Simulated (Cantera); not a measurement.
A freely propagating, adiabatic, planar premixed flame of CH4 : H2 : O2 : N2 : H2O = 1 : 0.25 : 2.53 : 6.83 : 0.99 (molar parts), unburnt at 323 K and 101000 Pa; mixture-averaged transport, grid criteria slope 0.08 and curve 0.16, no radiation.

Computed with Cantera and GRI-Mech 3.0 (53 species, 325 reactions). Burning velocities carry a grid error of a few per cent, more on coarse grids.

Q: Predict: laminar burning velocity; thermal thickness; peak x(H2O2); peak x(CH2O); peak x(C2H).

A: 
| Quantity | Result |
|---|---|
| laminar burning velocity | 53.0 cm/s |
| thermal thickness | 0.373 mm |
| peak x(H2O2) | 4.17e-5 |
| peak x(CH2O) | 0.00106 |
| peak x(C2H) | 6.20e-8 |
